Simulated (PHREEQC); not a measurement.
Solution (35 °C): 54 mmol/kgw LiOH, 19 mmol/kgw ZnI2 and 70 mmol/kgw NaAsO2. Closed to the air; pH follows from the charge balance.

Equilibrium calculation in PHREEQC: ion-association model, wateq4f.dat.

```json
{
  "pH": "11.34",
  "ionic_strength": "0.125 mol/kgw",
  "total_alkalinity": "124 meq/kg"
}
```

```csv
species,molality,activity,log γ
Na+,0.0700,0.0536,-0.116
H2AsO3-,0.0697,0.0533,-0.116
Li+,0.0540,0.0421,-0.108
I-,0.0380,0.0291,-0.116
Zn(OH)2,0.00953,0.00981,0.012
Zn(OH)3-,0.00879,0.00673,-0.116
OH-,0.00601,0.00445,-0.130
Zn(OH)4-2,0.000673,0.000231,-0.464
H3AsO3,0.000234,0.000241,0.012
HAsO3-2,0.000102,3.52e-5,-0.464
ZnOH+,1.07e-5,8.21e-6,-0.116
Zn+2,4.48e-8,1.66e-8,-0.432
```

Precipitation was switched off in this run. The solution is supersaturated, for example in Zincite(c) (slow to form), so a real one may precipitate; this is no full list.
